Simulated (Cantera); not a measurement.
Input: 1 mol SiF4, 0.61 mol H2O, 150 mol N2.

These are equilibrium values from Cantera (NASA tables, ideal gas, pure condensed phases), not measurements of a reactor. Candidate condensed phases: H2O, Si, SiO2, Si2N2O, Si3N4; 58 gas species. The tables' values for SiF2, SiF3 are old estimates. The tables hold silica as quartz up to 1696 K and as liquid above; real silica turns to tridymite and cristobalite and melts near 1996 K. Gases not in the tables: Si(OH)4. Equilibrium is a limit: real reactors are often held back by kinetics, nucleation or transport.

Question: What condenses at these points (T in K, P in Pa): (1925, 29000); (925, 100000); (1825, 17)?

Answer: 
```
T (K)  P in Pa  condensed phases  Si condensed (%)
-----  -------  ----------------  ----------------
1925     29000              SiO2              29.7
925     100000              SiO2              20.0
1825        17          gas only               0.0
```
